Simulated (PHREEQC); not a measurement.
# Acid mine or pickling water: speciation

A made-up water analysis in mmol/kgw, 90 °C, pH 2.51, pe 9.9:

| constituent | mmol/kgw |
|---|---|
| Na | 1.16 |
| K | 0.415 |
| Ca | 6.13 |
| Mg | 1.07 |
| Cl | 4.12 |
| S(6) | 9.04 |
| Pb | 0.0711 |
| Zn | 0.0481 |
| Fe(3) | 0.0493 |
| Mn(2) | 0.00171 |

Cl is adjusted to close the charge balance.
Valence states are taken as typed.

All values are PHREEQC results (ion-association model, phreeqc.dat), not measurements.

Q: Give the saturation index SI = log(IAP/K) of Goethite (FeOOH), Gypsum (CaSO4:2H2O), Anglesite (PbSO4), Jarosite-K (KFe3(SO4)2(OH)6), Hematite (Fe2O3), before anything precipitates. Which could form?

A: Goethite +3.76; Gypsum -0.55; Anglesite +0.03; Jarosite-K -0.58; Hematite +9.78. Supersaturated: Goethite, Anglesite, Hematite. (pH 2.51.)

Constants without temperature data keep their 25 °C values here.
